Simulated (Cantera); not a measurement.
## Dilute partial oxidation

An isothermal, constant-pressure homogeneous reactor starts with C2H6 : O2 : N2 = 0.0015 : 0.0066 : 1 (molar parts), at 1223 K and 10.0 bar.

Model: GRI-Mech 3.0 (53 species, 325 reactions), integrated in Cantera.

```csv
t (s),x C2H6,x O2,x CH4,x OH,x C2H,x CH2
3.00e-6,0.00149,0.00655,1.19e-10,1.34e-11,<1e-12,<1e-12
1.61e-5,0.00149,0.00655,3.37e-9,1.83e-10,<1e-12,<1e-12
8.66e-5,0.00149,0.00655,8.94e-8,2.41e-9,<1e-12,<1e-12
0.000465,0.00144,0.00653,1.08e-6,1.15e-7,<1e-12,2.59e-11
0.00250,4.88e-6,0.00364,0.000106,2.91e-6,1.68e-10,1.66e-8
0.0134,1.31e-10,0.00216,8.19e-7,1.13e-6,<1e-12,2.03e-11
0.0721,<1e-12,0.00152,<1e-12,7.11e-7,<1e-12,<1e-12
0.387,<1e-12,0.00134,<1e-12,4.25e-7,<1e-12,<1e-12
2.08,<1e-12,0.00134,<1e-12,1.61e-7,<1e-12,<1e-12
11.2,<1e-12,0.00134,<1e-12,1.37e-7,<1e-12,<1e-12
60.0,<1e-12,0.00134,<1e-12,1.37e-7,<1e-12,<1e-12
```
x: mole fraction; the columns are a selection and need not sum to one.

Equilibrium at this temperature and pressure: C2H6 <1e-12, O2 0.00133, CH4 <1e-12, OH 1.37e-7, C2H <1e-12, CH2 <1e-12 (gas phase only).
